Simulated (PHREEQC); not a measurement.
Model water analysis in mmol/kgw, 60 °C, pH 7.85, pe 0.5: Na 515; K 3.66; Ca 4.69; Mg 8.68; Cl 502; S(6) 12.9; Alkalinity (meq/kgw) 0.116; Br 0.497; Si 0.323; Sr 1.53.

Cl is adjusted to close the charge balance.
Valence states are taken as typed.

Model: ion-association model, wateq4f.dat, run in PHREEQC.

Question: The ionic strength comes out as 0.562 mol/kgw. What activity coefficients do NaCO3-, Br-, Sr+2, MgOH+, MgHCO3+ get?

Answer: NaCO3- 0.67, Br- 0.72, Sr+2 0.23, MgOH+ 0.70, MgHCO3+ 0.63.

This is a speciation only: nothing precipitates in the calculation. Saturation is exceeded, for instance for Celestite, Quartz (slow to form); the values hold only as long as no solid forms. Complexes and solids missing from the database can't appear. Constants without temperature data keep their 25 °C values here.
